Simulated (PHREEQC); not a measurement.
Model water analysis in mg/L, 25 °C, pH 5.95, pe 2.7:

```tsv
constituent	mg/L
Na	9.77
K	2.32
Ca	8.13
Mg	0.484
Cl	13.7
S(6) as SO4	13.8
Alkalinity as HCO3	17.1
Ba	2.75
```

Valence states are taken as typed.

Equilibrium calculation in PHREEQC: ion-association model, phreeqc.dat.

This is a speciation only: nothing precipitates in the calculation.

What specific conductance, charge-balance error does the model give?

specific conductance 113 µS/cm; charge-balance error 0.8 %.

In which forms is Ba present?

Ba+2 95 %, BaSO4 4.8 % of the Ba.

Examples of supersaturated solids here: Barite. Others may be too.
